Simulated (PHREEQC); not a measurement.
Part of a PHREEQC output (ion-association model, phreeqc.dat) (species under 1e-09 mol/kgw left out):

```
Initial solution 1.

-----------------------------Solution composition------------------------------

	Elements           Molality       Moles

	Ca                5.400e-05   5.400e-05
	Cl                5.108e-03   5.108e-03
	Mg                2.500e-03   2.500e-03
	Na                8.400e-02   8.400e-02
	S(6)              4.200e-02   4.200e-02

----------------------------Description of solution----------------------------

                                       pH  =   7.127      Charge balance
                                       pe  =   4.000
    Specific Conductance (µS/cm,  25°C)  = 7643
                        Density (g/cm³)  =   1.00260
                               Volume (L)  =   1.00360
                        Activity of water  =   0.998
                 Ionic strength (mol/kgw)  =   1.184e-01
                       Mass of water (kg)  =   1.000e+00
                 Total alkalinity (eq/kg)  =   5.008e-17
                       Temperature (°C)  =  25.00
                  Electrical balance (eq)  =   4.482e-13
 Percent error, 100*(Cat-|An|)/(Cat+|An|)  =   0.00
                               Iterations  =   5
                                  Total H  = 1.110124e+02
                                  Total O  = 5.567422e+01

----------------------------Distribution of species----------------------------

                                               Log       Log       Log    mole V
   Species          Molality    Activity  Molality  Activity     Gamma  cm³/mol

   OH-             1.809e-07   1.354e-07    -6.742    -6.868    -0.126     -3.68
   H+              9.110e-08   7.456e-08    -7.040    -7.127    -0.087      0.00
   H2O             5.551e+01   9.978e-01     1.744    -0.001     0.000     18.07
Ca            5.400e-05
   Ca+2            2.983e-05   1.111e-05    -4.525    -4.954    -0.429    -17.38
   CaSO4           2.417e-05   2.484e-05    -4.617    -4.605     0.012      7.50
Cl            5.108e-03
   Cl-             5.108e-03   3.853e-03    -2.292    -2.414    -0.122     18.36
Mg            2.500e-03
   MgSO4           1.320e-03   1.356e-03    -2.880    -2.868     0.012      5.84
   Mg+2            1.180e-03   4.601e-04    -2.928    -3.337    -0.409    -21.09
   MgOH+           2.822e-08   2.236e-08    -7.549    -7.651    -0.101     (0)
Na            8.400e-02
   Na+             7.904e-02   6.130e-02    -1.102    -1.213    -0.110     -1.06
   NaSO4-          4.964e-03   3.862e-03    -2.304    -2.413    -0.109     16.57
S(6)          4.200e-02
   SO4-2           3.569e-02   1.257e-02    -1.447    -1.901    -0.453     15.69
   NaSO4-          4.964e-03   3.862e-03    -2.304    -2.413    -0.109     16.57
   MgSO4           1.320e-03   1.356e-03    -2.880    -2.868     0.012      5.84
   CaSO4           2.417e-05   2.484e-05    -4.617    -4.605     0.012      7.50
   HSO4-           1.181e-07   9.114e-08    -6.928    -7.040    -0.112     40.56

------------------------------Saturation indices-------------------------------

  Phase               SI** log IAP   log K(298 K,   1 atm)

  Gypsum           -2.28     -6.86   -4.58  CaSO4:2H2O
  H2(g)           -22.30    -25.40   -3.10  H2
  H2O(g)           -1.50     -0.00    1.50  H2O
  Halite           -5.20     -3.63    1.57  NaCl
  O2(g)           -38.68    -41.57   -2.89  O2

**For a gas, SI = log10(fugacity). Fugacity = pressure * phi / 1 atm.
  For ideal gases, phi = 1.
```

Problem. What share of the Mg does its main species hold, and what mean charge does dissolved Mg carry?

Solution. MgSO4 holds 53 % of the Mg; over all its species the charge per Mg is 0.94.

No solid was allowed to form. Rows of some solids may be left out of the saturation table. The pe isn't typed and stays at its default of 4, so the indices of metals, sulfur and redox gases mean little.
